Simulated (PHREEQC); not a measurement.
Part of a PHREEQC output (ion-association model, wateq4f.dat) (species under 1e-09 mol/kgw left out):

```
Initial solution 1.

-----------------------------Solution composition------------------------------

	Elements           Molality       Moles

	Al                2.400e-02   2.400e-02
	Cl                4.400e-03   4.400e-03
	F                 2.200e-04   2.200e-04
	Mn(2)             2.500e-01   2.500e-01
	Na                2.200e-04   2.200e-04
	S(6)              2.860e-01   2.860e-01
	Zn                2.200e-03   2.200e-03

----------------------------Description of solution----------------------------

                                       pH  =   3.959      Charge balance
                                       pe  =   4.000
                        Activity of water  =   0.994
                 Ionic strength (mol/kgw)  =   4.098e-01
                       Mass of water (kg)  =   1.000e+00
                 Total alkalinity (eq/kg)  =  -1.279e-14
                       Temperature (°C)  =  73.00
                  Electrical balance (eq)  =  -1.224e-14
 Percent error, 100*(Cat-|An|)/(Cat+|An|)  =  -0.00
                               Iterations  =  13
                                  Total H  = 1.110148e+02
                                  Total O  = 5.665141e+01

----------------------------Distribution of species----------------------------

                                               Log       Log       Log    mole V
   Species          Molality    Activity  Molality  Activity     Gamma  cm³/mol

   H+              1.455e-04   1.098e-04    -3.837    -3.959    -0.122      0.00
   OH-             2.580e-09   1.609e-09    -8.588    -8.793    -0.205     (0)
   H2O             5.551e+01   9.935e-01     1.744    -0.003     0.000     18.46
Al            2.400e-02
   AlSO4+          1.263e-02   8.294e-03    -1.899    -2.081    -0.183     (0)
   Al(SO4)2-       9.263e-03   6.084e-03    -2.033    -2.216    -0.183     (0)
   Al+3            1.011e-03   8.016e-05    -2.995    -4.096    -1.101     (0)
   AlOH+2          5.708e-04   1.235e-04    -3.244    -3.908    -0.665     (0)
   Al(OH)2+        3.051e-04   2.081e-04    -3.516    -3.682    -0.166     (0)
   AlF+2           2.160e-04   4.675e-05    -3.666    -4.330    -0.665     (0)
   Al(OH)3         3.222e-06   3.541e-06    -5.492    -5.451     0.041     (0)
   AlF2+           1.939e-06   1.322e-06    -5.713    -5.879    -0.166     (0)
   AlHSO4+2        6.336e-07   1.588e-07    -6.198    -6.799    -0.601     (0)
   Al(OH)4-        3.011e-07   1.978e-07    -6.521    -6.704    -0.183     (0)
Cl            4.400e-03
   Cl-             4.038e-03   2.555e-03    -2.394    -2.593    -0.199     (0)
   MnCl+           3.500e-04   2.350e-04    -3.456    -3.629    -0.173     (0)
   ZnCl+           1.150e-05   7.370e-06    -4.939    -5.133    -0.193     (0)
   MnCl2           2.384e-07   2.620e-07    -6.623    -6.582     0.041     (0)
   ZnCl2           2.118e-08   2.328e-08    -7.674    -7.633     0.041     (0)
F             2.200e-04
   AlF+2           2.160e-04   4.675e-05    -3.666    -4.330    -0.665     (0)
   AlF2+           1.939e-06   1.322e-06    -5.713    -5.879    -0.166     (0)
   F-              7.295e-08   4.550e-08    -7.137    -7.342    -0.205     (0)
   HF              1.742e-08   1.915e-08    -7.759    -7.718     0.041     (0)
   MnF+            1.059e-08   7.108e-09    -7.975    -8.148    -0.173     (0)
Mn(2)         2.500e-01
   MnSO4           1.539e-01   1.692e-01    -0.813    -0.772     0.041     (0)
   Mn+2            9.572e-02   2.258e-02    -1.019    -1.646    -0.627     (0)
   MnCl+           3.500e-04   2.350e-04    -3.456    -3.629    -0.173     (0)
   MnCl2           2.384e-07   2.620e-07    -6.623    -6.582     0.041     (0)
   MnOH+           2.275e-07   1.527e-07    -6.643    -6.816    -0.173     (0)
   MnF+            1.059e-08   7.108e-09    -7.975    -8.148    -0.173     (0)
Na            2.200e-04
   Na+             1.954e-04   1.345e-04    -3.709    -3.871    -0.162     (0)
   NaSO4-          2.458e-05   1.677e-05    -4.609    -4.776    -0.166     (0)
S(6)          2.860e-01
   MnSO4           1.539e-01   1.692e-01    -0.813    -0.772     0.041     (0)
   SO4-2           9.790e-02   1.915e-02    -1.009    -1.718    -0.709     (0)
   AlSO4+          1.263e-02   8.294e-03    -1.899    -2.081    -0.183     (0)
   Al(SO4)2-       9.263e-03   6.084e-03    -2.033    -2.216    -0.183     (0)
   HSO4-           1.046e-03   6.869e-04    -2.981    -3.163    -0.183     (0)
   ZnSO4           9.721e-04   1.068e-03    -3.012    -2.971     0.041     (0)
   Zn(SO4)2-2      4.825e-04   1.209e-04    -3.317    -3.917    -0.601     (0)
   NaSO4-          2.458e-05   1.677e-05    -4.609    -4.776    -0.166     (0)
   AlHSO4+2        6.336e-07   1.588e-07    -6.198    -6.799    -0.601     (0)
Zn            2.200e-03
   ZnSO4           9.721e-04   1.068e-03    -3.012    -2.971     0.041     (0)
   Zn+2            7.339e-04   1.731e-04    -3.134    -3.762    -0.627     (0)
   Zn(SO4)2-2      4.825e-04   1.209e-04    -3.317    -3.917    -0.601     (0)
   ZnCl+           1.150e-05   7.370e-06    -4.939    -5.133    -0.193     (0)
   ZnOH+           5.588e-08   3.954e-08    -7.253    -7.403    -0.150     (0)
   ZnCl2           2.118e-08   2.328e-08    -7.674    -7.633     0.041     (0)

------------------------------Saturation indices-------------------------------

  Phase               SI** log IAP   log K(346 K,   1 atm)

  Al(OH)3(a)       -0.33      7.77    8.11  Al(OH)3
  Basaluminite     -1.24     21.46   22.70  Al4(OH)10SO4
  Bianchite        -3.72     -5.50   -1.78  ZnSO4:6H2O
  Birnessite      -21.42     22.19   43.60  MnO2
  Boehmite          2.06      7.78    5.72  AlOOH
  Diaspore          3.41      7.78    4.37  AlOOH
  Gibbsite          1.98      7.77    5.79  Al(OH)3
  Goslarite        -3.87     -5.50   -1.62  ZnSO4:7H2O
  H2(g)           -15.92    -19.25   -3.33  H2
  H2O(g)           -0.44     -0.00    0.44  H2O
  Halite           -8.14     -6.46    1.68  NaCl
  Hausmannite     -16.08     34.73   50.80  Mn3O4
  Jurbanite         1.37     -1.86   -3.23  AlOHSO4
  Manganite       -11.11     14.23   25.34  MnOOH
  Mirabilite      -10.30     -9.49    0.82  Na2SO4:10H2O
  MnCl2:4H2O      -11.32     -6.84    4.48  MnCl2:4H2O
  MnSO4            -4.46     -3.36    1.10  MnSO4
  Nsutite         -20.38     22.19   42.56  MnO2
  O2(g)           -37.45    -40.55   -3.09  O2
  Pyrochroite      -8.93      6.27   15.20  Mn(OH)2
  Pyrolusite      -12.58     22.19   34.76  MnO2
  Thenardite       -9.22     -9.46   -0.24  Na2SO4
  Zincite(c)       -4.76      4.15    8.92  ZnO
  Zincosite        -6.54     -5.48    1.06  ZnSO4
  Zn(OH)2-a        -8.30      4.15   12.45  Zn(OH)2
  Zn(OH)2-b        -7.60      4.15   11.75  Zn(OH)2
  Zn(OH)2-c        -8.05      4.15   12.20  Zn(OH)2
  Zn(OH)2-e        -7.35      4.15   11.50  Zn(OH)2
  Zn(OH)2-g        -7.56      4.15   11.71  Zn(OH)2
  Zn2(OH)2SO4      -8.83     -1.33    7.50  Zn2(OH)2SO4
  Zn2(OH)3Cl      -13.45      1.75   15.20  Zn2(OH)3Cl
  Zn3O(SO4)2      -19.52     -6.80   12.72  ZnO:2ZnSO4
  Zn4(OH)6SO4     -21.42      6.98   28.40  Zn4(OH)6SO4
  Zn5(OH)8Cl2     -30.84      7.66   38.50  Zn5(OH)8Cl2
  ZnCl2           -14.20     -8.95    5.25  ZnCl2
  ZnF2            -15.60    -18.45   -2.85  ZnF2
  ZnMetal         -33.78    -11.76   22.02  Zn
  ZnO(a)           -7.16      4.15   11.31  ZnO
  ZnSO4:H2O        -3.83     -5.48   -1.65  ZnSO4:H2O

**For a gas, SI = log10(fugacity). Fugacity = pressure * phi / 1 atm.
  For ideal gases, phi = 1.
```

Problem. What share of the Al does its main species hold, and what mean charge does dissolved Al carry?

Solution. AlSO4+ holds 53 % of the Al; over all its species the charge per Al is 0.35.

Precipitation was switched off in this run. Examples of supersaturated solids here: Boehmite (slow to form), Gibbsite (slow to form). Others may be too. Away from 25 °C the constants follow the database's enthalpies or fits; those with neither stay at their 25 °C values. Fluoro complexes past AlF4- and FeF3 are missing from the database. Rows of some solids may be left out of the saturation table. The pe isn't typed and stays at its default of 4, so the indices of metals, sulfur and redox gases mean little. Solids whose constants lack an enthalpy keep their 25 °C log K in the table.
